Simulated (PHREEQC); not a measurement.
A solution holds 1.7 mmol/kgw AlCl3, 0.26 mmol/kgw Al(NO3)3 and 0.14 mmol/kgw PbCl2, at 25 °C. Closed to the air; pH follows from the charge balance.

Computed with PHREEQC (ion-association model, phreeqc.dat).

### Question
Give the saturation index SI = log(IAP/K) of Pb(OH)2 (Pb(OH)2), Gibbsite (Al(OH)3), Al(OH)3(a) (Al(OH)3), before anything precipitates. Which could form?

### Answer
Pb(OH)2 -4.33; Gibbsite +0.67; Al(OH)3(a) -2.02. Supersaturated: Gibbsite. (pH 3.96.)
